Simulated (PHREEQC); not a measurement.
PHREEQC input (ion-association model, phreeqc.dat):

```
SOLUTION 1
  temp 25
  units mol/kgw
  pH 7 charge
  S(6) 0.0071
  N(-3) 0.0071
  Si 0.0068
  F 0.0408
  Na 0.0136
END
```

Output (species under 1e-12 mol/kgw left out):

```
Initial solution 1.

-----------------------------Solution composition------------------------------

	Elements           Molality       Moles

	F                 4.080e-02   4.080e-02
	N(-3)             7.100e-03   7.100e-03
	Na                1.360e-02   1.360e-02
	S(6)              7.100e-03   7.100e-03
	Si                6.800e-03   6.800e-03

----------------------------Description of solution----------------------------

                                       pH  =   2.355      Charge balance
                                       pe  =   4.000
    Specific Conductance (µS/cm,  25°C)  = 3381
                        Density (g/cm³)  =   0.99859
                               Volume (L)  =   1.00356
                        Activity of water  =   0.999
                 Ionic strength (mol/kgw)  =   3.692e-02
                       Mass of water (kg)  =   1.000e+00
                 Total alkalinity (eq/kg)  =  -3.430e-02
                       Temperature (°C)  =  25.00
                  Electrical balance (eq)  =   3.480e-12
 Percent error, 100*(Cat-|An|)/(Cat+|An|)  =   0.00
                               Iterations  =  10
                                  Total H  = 1.110527e+02
                                  Total O  = 5.553699e+01

----------------------------Distribution of species----------------------------

                                               Log       Log       Log    mole V
   Species          Molality    Activity  Molality  Activity     Gamma  cm³/mol

   H+              5.102e-03   4.419e-03    -2.292    -2.355    -0.062      0.00
   OH-             2.754e-12   2.289e-12   -11.560   -11.640    -0.080     -3.92
   H2O             5.551e+01   9.993e-01     1.744    -0.000     0.000     18.07
F             4.080e-02
   SiF6-2          6.206e-03   3.125e-03    -2.207    -2.505    -0.298     43.18
   HF              2.998e-03   3.023e-03    -2.523    -2.520     0.004     12.50
   F-              5.489e-04   4.563e-04    -3.261    -3.341    -0.080     -1.16
   HF2-            6.313e-06   5.293e-06    -5.200    -5.276    -0.077     22.21
   NaF             2.940e-06   2.965e-06    -5.532    -5.528     0.004      7.26
N(-3)         7.100e-03
   NH4+            6.868e-03   5.652e-03    -2.163    -2.248    -0.085     18.09
   NH4SO4-         2.319e-04   1.944e-04    -3.635    -3.711    -0.077     37.85
   NH3             7.228e-10   7.289e-10    -9.141    -9.137     0.004     24.42
Na            1.360e-02
   Na+             1.342e-02   1.129e-02    -1.872    -1.947    -0.075     -1.25
   NaSO4-          1.788e-04   1.511e-04    -3.748    -3.821    -0.073     15.16
   NaF             2.940e-06   2.965e-06    -5.532    -5.528     0.004      7.26
S(6)          7.100e-03
   SO4-2           5.321e-03   2.670e-03    -2.274    -2.573    -0.299     15.12
   HSO4-           1.368e-03   1.147e-03    -2.864    -2.940    -0.077     40.43
   NH4SO4-         2.319e-04   1.944e-04    -3.635    -3.711    -0.077     37.85
   NaSO4-          1.788e-04   1.511e-04    -3.748    -3.821    -0.073     15.16
Si            6.800e-03
   SiF6-2          6.206e-03   3.125e-03    -2.207    -2.505    -0.298     43.18
   H4SiO4          5.937e-04   5.988e-04    -3.226    -3.223     0.004     52.08
   H3SiO4-         2.393e-11   1.998e-11   -10.621   -10.699    -0.078     28.13

------------------------------Saturation indices-------------------------------

  Phase               SI** log IAP   log K(298 K,   1 atm)

  Chalcedony        0.33     -3.22   -3.55  SiO2
  H2(g)           -12.76    -15.86   -3.10  H2
  H2O(g)           -1.50     -0.00    1.50  H2O
  NH3(g)          -10.93     -9.14    1.80  NH3
  O2(g)           -57.77    -60.66   -2.89  O2
  Quartz            0.76     -3.22   -3.98  SiO2
  SiO2(a)          -0.51     -3.22   -2.71  SiO2

**For a gas, SI = log10(fugacity). Fugacity = pressure * phi / 1 atm.
  For ideal gases, phi = 1.
```

No solid was allowed to form. Saturation is exceeded, for instance for Quartz (slow to form), Chalcedony (slow to form); the values hold only as long as no solid forms. SiF6-2 is the database's only silicon fluoride. Rows of some solids may be left out of the saturation table. The pe isn't typed and stays at its default of 4, so the indices of metals, sulfur and redox gases mean little. The printed conductance leaves out ions that have no diffusion coefficient in the database.
